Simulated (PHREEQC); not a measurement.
0.052 mol of Quartz (SiO2) reacts with 1 kg of water holding 0.0032 mol KCl at 25 °C by the database's rate law, with 0.97 m² per mol, salt factor 1. O2 is buffered at 0.21 atm. CO2 is held at log p = -2.5 (atm). Nothing may precipitate in this run.

Model: ion-association model, phreeqc.dat, run in PHREEQC.

| time (s) | pH | dissolved Si (mol/kgw) | SI of Quartz |
|---|---|---|---|
| 3000 | 5.16 | 3.07e-12 | -7.53 |
| 4750 | 5.16 | 4.87e-12 | -7.33 |
| 11900 | 5.16 | 1.22e-11 | -6.93 |
| 18900 | 5.16 | 1.94e-11 | -6.73 |
| 30000 | 5.16 | 3.07e-11 | -6.53 |
| 75400 | 5.16 | 7.73e-11 | -6.13 |
| 119000 | 5.16 | 1.22e-10 | -5.93 |
| 300000 | 5.16 | 3.07e-10 | -5.53 |
| 475000 | 5.16 | 4.87e-10 | -5.33 |
| 754000 | 5.16 | 7.73e-10 | -5.13 |
| 1890000 | 5.16 | 1.94e-9 | -4.73 |
| 3000000 | 5.16 | 3.07e-9 | -4.53 |
